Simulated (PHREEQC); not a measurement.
Phosphoric acid bath: an equilibrium model

Make-up at 25 °C and 10 atm: 4.5 mmol/kgw KH2PO4, 0.52 mmol/kgw H2SO4 and 1.2 mmol/kgw H4SiO4. It is in equilibrium with CO2 at log p = 0 (atm). Otherwise closed; pH follows from the charge balance.

The numbers come from PHREEQC with the ion-association model, phreeqc.dat.

Each row changes one thing in this solution. No solid was allowed to form.

```tsv
case	pH	ionic strength (mol/kgw)	H2PO4- (mol/kgw)	SO4-2 (mol/kgw)	H3PO4 (mol/kgw)	HCO3- (mol/kgw)
as made	3.20	0.00566	0.00414	0.000485	0.000357	2.54e-5
diluted 10-fold with water	3.76	0.000682	0.000439	5.11e-5	1.10e-5	8.81e-5
KH2PO4 from 0.0045 to 0.00405 mol/kgw	3.18	0.00523	0.00372	0.000485	0.000333	2.45e-5
4.8e-05 mol/kgw HCl added	3.18	0.00569	0.00413	0.000484	0.000372	2.43e-5
KH2PO4 from 0.0045 to 0.0009 mol/kgw	3.06	0.00231	0.000802	0.000483	9.81e-5	1.79e-5
temperature from 25 to 60 °C	3.27	0.00553	0.00407	0.000458	0.000430	1.68e-5
temperature from 25 to 70 °C	3.29	0.00548	0.00405	0.000447	0.000447	1.47e-5
KH2PO4 from 0.0045 to 0.00495 mol/kgw	3.21	0.00609	0.00457	0.000485	0.000380	2.64e-5
H4SiO4 left out	3.20	0.00566	0.00414	0.000485	0.000357	2.54e-5
```

Species that the database lacks are ignored. Some of these states are supersaturated (in Quartz (slow to form), Chalcedony (slow to form), for instance). Constants without temperature data keep their 25 °C values here.
